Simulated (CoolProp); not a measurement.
A single-stage vapour-compression cycle with the fluid: evaporating at 317.15 K (dew point), condensing at 359.15 K (bubble point), superheat 2 K, subcooling 8 K, compressor efficiency 0.9, no pressure losses. The same conditions are run with several fluids, on thermodynamics alone (safety and materials aside).

Values from CoolProp's reference Helmholtz-energy equation of state of each fluid (R1234yf: Lemmon 2022; n-hexane: Thol 2019; isopentane: Lemmon 2006; cis-2-butene: Lemmon 2005; R124: de Vries 1995; acetone: Lemmon 2006).

Problem. Rank R1234yf, n-hexane, isopentane, cis-2-butene, R124, acetone by cooling COP, highest first.

Solution. acetone (6.29), n-hexane (6.01), cis-2-butene (5.91), isopentane (5.86), R124 (5.37), R1234yf (4.55)

```tsv
fluid	pressure ratio	discharge temperature (K)	refrigerating effect (kJ/kg)	volumetric capacity (kJ/m³)
R1234yf	2.53	363.7	76.5	4840
n-hexane	3.90	359.2	274	396
isopentane	3.07	359.2	250	1240
cis-2-butene	2.80	362.0	292	2580
R124	2.71	360.3	94.2	3790
acetone	3.88	374.1	441	661
```

The compression ends wet for: n-hexane; isopentane.
